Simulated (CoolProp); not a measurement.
A simple Rankine cycle with R1234ze(Z): condensing at 310.15 K, boiler at 1.07 MPa, turbine inlet 439 K, turbine efficiency 0.85, pump efficiency 0.7, no recuperator. Each further row changes one setting.

Computed with CoolProp (reference Helmholtz-energy equation of state, Akasaka 2019).

```tsv
case	thermal efficiency (%)	net work (kJ/kg)	heat in (kJ/kg)	turbine exit temperature (K)	volume ratio over the turbine
as stated	10.3	32.6	317	398.1	3.96
condensing temperature 302.15 K	11.8	38.6	327	391.3	5.09
boiler pressure 0.749 MPa	7.9	25.3	321	409.4	2.76
turbine efficiency 0.75	9.0	28.7	317	401.9	4.01
```
